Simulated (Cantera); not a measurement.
Charge: 1 mol SiC, 0.049 mol CO2, 120 mol N2, equilibrated at 1202 °C and 1000 Pa.

Equilibrium computed with Cantera from the NASA thermochemical tables; the gas is ideal and each condensed phase is pure. Candidate condensed phases: C, Si, SiC, SiO2, Si2N2O, Si3N4; 34 gas species. N2 is the only nitrogen source here; it is nearly inert below about 1500 K, so the nitride shown seldom forms there in practice. Mutual solubility and eutectic melting of coexisting phases are not modelled. Kinetics and transport are ignored.

Base state: N2 0.999, CO 0.000678 (mole fractions); condensed: SiC(s) + Si2N2O(s).

### Question
What changes in the equilibrium state with this change: temperature from 1202 °C to 1850 °C?

### Answer
```
species             before     after
----------------  --------  --------
N2                   0.999     0.998
Si                 9.76e-9   0.00143
CO                0.000678  0.000805
SiC2                 <1e-9  0.000101
Si2C                 <1e-9   6.38e-5
CN                   <1e-9   2.56e-5
SiC(s), mol          0.968     0.795
Si2N2O(s), mol      0.0157         0
C(graphite), mol         0     0.121
```
The tables' values for SiN are old estimates; treat these amounts as uncertain.

### Question
What changes in the equilibrium state with this change: SiC replaced by Si3N4?

### Answer
```json
[
 {"species": "N2", "before": "0.999", "after": "1.000"},
 {"species": "CO", "before": "0.000678", "after": "0.000401"},
 {"species": "SiC(s), mol", "before": "0.968", "after": "0.000852"},
 {"species": "Si2N2O(s), mol", "before": "0.0157", "after": "0.0491"},
 {"species": "Si3N4(s), mol", "before": "0", "after": "0.967"}
]
```
